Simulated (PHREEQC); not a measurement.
PHREEQC input (ion-association model, phreeqc.dat):

```
SOLUTION 1
  temp 25
  units mmol/kgw
  pH 7 charge
  F 13
  N(-3) 10
  S(6) 1.1
END
```

Output (species under 1e-12 mol/kgw left out):

```
Initial solution 1.

-----------------------------Solution composition------------------------------

	Elements           Molality       Moles

	F                 1.300e-02   1.300e-02
	N(-3)             1.000e-02   1.000e-02
	S(6)              1.100e-03   1.100e-03

----------------------------Description of solution----------------------------

                                       pH  =   3.378      Charge balance
                                       pe  =   4.000
    Specific Conductance (µS/cm,  25°C)  = 1386
                        Density (g/cm³)  =   0.99733
                               Volume (L)  =   1.00321
                        Activity of water  =   1.000
                 Ionic strength (mol/kgw)  =   1.137e-02
                       Mass of water (kg)  =   1.000e+00
                 Total alkalinity (eq/kg)  =  -5.200e-03
                       Temperature (°C)  =  25.00
                  Electrical balance (eq)  =   5.043e-13
 Percent error, 100*(Cat-|An|)/(Cat+|An|)  =   0.00
                               Iterations  =   7
                                  Total H  = 1.110576e+02
                                  Total O  = 5.551062e+01

----------------------------Distribution of species----------------------------

                                               Log       Log       Log    mole V
   Species          Molality    Activity  Molality  Activity     Gamma  cm³/mol

   H+              4.608e-04   4.190e-04    -3.336    -3.378    -0.041      0.00
   OH-             2.700e-11   2.415e-11   -10.569   -10.617    -0.048     -4.03
   H2O             5.551e+01   9.996e-01     1.744    -0.000     0.000     18.07
F             1.300e-02
   F-              8.147e-03   7.287e-03    -2.089    -2.137    -0.048     -1.24
   HF              4.567e-03   4.579e-03    -2.340    -2.339     0.001     12.50
   HF2-            1.428e-04   1.280e-04    -3.845    -3.893    -0.047     22.13
N(-3)         1.000e-02
   NH4+            9.918e-03   8.839e-03    -2.004    -2.054    -0.050     18.03
   NH4SO4-         8.192e-05   7.345e-05    -4.087    -4.134    -0.047     37.71
   NH3             1.199e-08   1.202e-08    -7.921    -7.920     0.001     24.42
S(6)          1.100e-03
   SO4-2           9.888e-04   6.450e-04    -3.005    -3.190    -0.186     14.80
   NH4SO4-         8.192e-05   7.345e-05    -4.087    -4.134    -0.047     37.71
   HSO4-           2.930e-05   2.627e-05    -4.533    -4.580    -0.047     40.35

------------------------------Saturation indices-------------------------------

  Phase               SI** log IAP   log K(298 K,   1 atm)

  H2(g)           -14.80    -17.91   -3.10  H2
  H2O(g)           -1.50     -0.00    1.50  H2O
  NH3(g)           -9.72     -7.92    1.80  NH3
  O2(g)           -53.68    -56.57   -2.89  O2

**For a gas, SI = log10(fugacity). Fugacity = pressure * phi / 1 atm.
  For ideal gases, phi = 1.
```

Precipitation was switched off in this run. Rows of some solids may be left out of the saturation table. The pe isn't typed and stays at its default of 4, so the indices of metals, sulfur and redox gases mean little.
